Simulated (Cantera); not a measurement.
A Cantera script and its output.

```python
import numpy as np
import cantera as ct

gas = ct.Solution("gri30.yaml")
gas.TP = 300, 70000
flame = ct.CounterflowDiffusionFlame(gas, width=0.02)
flame.fuel_inlet.X, flame.fuel_inlet.T = {'C2H6': 1}, 600
flame.oxidizer_inlet.X, flame.oxidizer_inlet.T = {'O2': 0.22, 'N2': 0.78}, 750
flame.set_refine_criteria(ratio=3, slope=0.12, curve=0.24, prune=0.03)
show = ['OH', 'H', 'NO', 'CO', 'C2H2']

rows = []
print(f"{'mdot':>8s}{'a_max':>10s}{'a_mean':>10s}{'Tmax/K':>9s}" + "".join(f"{s:>11s}" for s in show) + "   (peak mole fractions)")
for i, mdot in enumerate([0.17, 0.22, 0.28, 0.36, 0.46, 0.59, 0.75, 0.95, 1.2]):  # kg/m2/s on the oxidiser side
    flame.oxidizer_inlet.mdot, flame.fuel_inlet.mdot = mdot, 1.1 * mdot
    flame.solve(loglevel=0, auto=(i == 0))
    if flame.T.max() < max(600, 750) + 100:
        print(f"{mdot:8.3g}  no burning solution found from the previous one")
        break
    dT = np.abs(np.gradient(flame.T, flame.grid))
    rows.append([flame.strain_rate("max"), flame.strain_rate("mean"), flame.T.max(),
                 *(flame.X[gas.species_index(s)].max() for s in show), max(dT[0], dT[-1]) / dT.max()])
    print(f"{mdot:8.3g}{rows[-1][0]:10.1f}{rows[-1][1]:10.1f}{rows[-1][2]:9.1f}" + "".join(f"{x:11.3e}" for x in rows[-1][3:-1]))
```

Result:

```
    mdot     a_max    a_mean   Tmax/K         OH          H         NO         CO       C2H2   (peak mole fractions)
    0.17     263.4      48.4   2212.0  1.185e-02  7.496e-03  3.917e-04  8.449e-02  5.085e-02
    0.22     333.6      62.6   2194.6  1.179e-02  7.809e-03  3.663e-04  8.351e-02  4.952e-02
    0.28     417.0      79.7   2185.0  1.181e-02  8.172e-03  3.489e-04  8.308e-02  4.862e-02
    0.36     525.2     102.4   2170.2  1.169e-02  8.490e-03  3.261e-04  8.230e-02  4.727e-02
    0.46     657.6     130.9   2155.9  1.156e-02  8.789e-03  3.032e-04  8.159e-02  4.587e-02
    0.59     825.7     167.9   2142.0  1.140e-02  9.078e-03  2.796e-04  8.107e-02  4.450e-02
    0.75    1027.6     213.4   2128.3  1.122e-02  9.339e-03  2.558e-04  8.074e-02  4.304e-02
    0.95    1273.8     270.3   2112.3  1.095e-02  9.532e-03  2.300e-04  8.039e-02  4.136e-02
     1.2    1574.9     341.4   2095.3  1.065e-02  9.666e-03  2.034e-04  8.013e-02  3.946e-02
```

Model: GRI-Mech 3.0 (53 species, 325 reactions), integrated in Cantera. GRI-Mech 3.0 has no aromatics or soot, which form on the fuel side of real flames. The maximum strain rate includes the flame's own expansion and is several times the mean.
